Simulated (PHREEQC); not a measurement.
PHREEQC input (ion-association model, phreeqc.dat):

```
SOLUTION 1
  temp 25
  units mol/kgw
  pH 7 charge
  F 0.22
  B 0.0086
  S(6) 0.0026
END
```

Output:

```
Initial solution 1.

-----------------------------Solution composition------------------------------

	Elements           Molality       Moles

	B                 8.600e-03   8.600e-03
	F                 2.200e-01   2.200e-01
	S(6)              2.600e-03   2.600e-03

----------------------------Description of solution----------------------------

                                       pH  =   1.690      Charge balance
                                       pe  =   4.000
    Specific Conductance (µS/cm,  25°C)  = 7837
                        Density (g/cm³)  =   0.99947
                               Volume (L)  =   1.00526
                        Activity of water  =   0.996
                 Ionic strength (mol/kgw)  =   2.429e-02
                       Mass of water (kg)  =   1.000e+00
                 Total alkalinity (eq/kg)  =  -2.252e-01
                       Temperature (°C)  =  25.00
                  Electrical balance (eq)  =  -7.286e-17
 Percent error, 100*(Cat-|An|)/(Cat+|An|)  =  -0.00
                               Iterations  =  11
                                  Total H  = 1.112119e+02
                                  Total O  = 5.551664e+01

----------------------------Distribution of species----------------------------

                                               Log       Log       Log    mole V
   Species          Molality    Activity  Molality  Activity     Gamma  cm³/mol

   H+              2.315e-02   2.043e-02    -1.635    -1.690    -0.054      0.00
   OH-             5.766e-13   4.937e-13   -12.239   -12.307    -0.067     -3.96
   H2O             5.551e+01   9.963e-01     1.744    -0.002     0.000     18.07
B             8.600e-03
   BF4-            8.581e-03   7.388e-03    -2.066    -2.131    -0.065     (0)
   BF3OH-          1.836e-05   1.580e-05    -4.736    -4.801    -0.065     (0)
   BF2(OH)2-       1.459e-07   1.256e-07    -6.836    -6.901    -0.065     (0)
   H3BO3           4.557e-09   4.583e-09    -8.341    -8.339     0.002     39.23
   BF(OH)3-        1.186e-11   1.021e-11   -10.926   -10.991    -0.065     (0)
   H2BO3-          1.500e-16   1.291e-16   -15.824   -15.889    -0.065     (0)
F             2.200e-01
   HF              1.705e-01   1.715e-01    -0.768    -0.766     0.002     12.50
   BF4-            8.581e-03   7.388e-03    -2.066    -2.131    -0.065     (0)
   F-              6.538e-03   5.598e-03    -2.185    -2.252    -0.067     -1.20
   HF2-            4.278e-03   3.683e-03    -2.369    -2.434    -0.065     22.18
   BF3OH-          1.836e-05   1.580e-05    -4.736    -4.801    -0.065     (0)
   BF2(OH)2-       1.459e-07   1.256e-07    -6.836    -6.901    -0.065     (0)
   BF(OH)3-        1.186e-11   1.021e-11   -10.926   -10.991    -0.065     (0)
H(0)          5.875e-15
   H2              2.937e-15   2.954e-15   -14.532   -14.530     0.002     28.61
O(0)          0.000e+00
   O2              0.000e+00   0.000e+00   -63.326   -63.324     0.002     30.40
S(6)          2.600e-03
   HSO4-           1.462e-03   1.259e-03    -2.835    -2.900    -0.065     40.39
   SO4-2           1.138e-03   6.338e-04    -2.944    -3.198    -0.254     14.98

------------------------------Saturation indices-------------------------------

  Phase               SI** log IAP   log K(298 K,   1 atm)

  H2(g)           -11.43    -14.53   -3.10  H2
  H2O(g)           -1.50     -0.00    1.50  H2O
  O2(g)           -60.43    -63.32   -2.89  O2

**For a gas, SI = log10(fugacity). Fugacity = pressure * phi / 1 atm.
  For ideal gases, phi = 1.
```

No solid was allowed to form. Complexes and solids missing from the database can't appear. Real BF4- forms and hydrolyses slowly; the run takes it at equilibrium. Rows of some solids may be left out of the saturation table. The pe isn't typed and stays at its default of 4, so the indices of metals, sulfur and redox gases mean little. The printed conductance leaves out ions that have no diffusion coefficient in the database.
